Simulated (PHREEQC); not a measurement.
Predominance of Cu at 40 °C: total Cu 7e-06 mol/kgw, in an inert sodium salt; pH is set by adding NaOH or an inert acid, and the ionic strength runs from 0.10 to 0.91 mol/kgw over the map. No CO2 enters from the air. The second axis is log10 of total C(4) in mol/kgw; Cu is present as Cu(2), under 0.21 atm of O2. The run lets Tenorite, Malachite precipitate or redissolve, and no other solid.  Each point names the form that holds most of the Cu.

Equilibrium calculation in PHREEQC: ion-association model, wateq4f.dat.

```
log total C(4) | pH from 1 to 13 in steps of 1
    -1 | 2  2  2  2  2  4  5  3  1  1  1  1  1
  -1.5 | 2  2  2  2  2  4  3  3  1  1  1  1  1
    -2 | 2  2  2  2  2  2  3  1  1  1  1  1  1
  -2.5 | 2  2  2  2  2  2  3  1  1  1  1  1  1
    -3 | 2  2  2  2  2  2  1  1  1  1  1  1  1
  -3.5 | 2  2  2  2  2  2  1  1  1  1  1  1  1
    -4 | 2  2  2  2  2  2  1  1  1  1  1  1  1
  -4.5 | 2  2  2  2  2  2  1  1  1  1  1  1  1
    -5 | 2  2  2  2  2  2  1  1  1  1  1  1  1
  -5.5 | 2  2  2  2  2  2  1  1  1  1  1  1  1
    -6 | 2  2  2  2  2  2  1  1  1  1  1  1  1
  -6.5 | 2  2  2  2  2  2  1  1  1  1  1  1  1
    -7 | 2  2  2  2  2  2  1  1  1  1  1  1  1
```

Key: 1 = Tenorite (solid), 2 = Cu+2, 3 = Malachite (solid), 4 = CuHCO3+, 5 = CuCO3 (aq).

Phases and species missing from the database can't appear, and slow reactions may keep a real system off this map. Constants without temperature data keep their 25 °C values here.
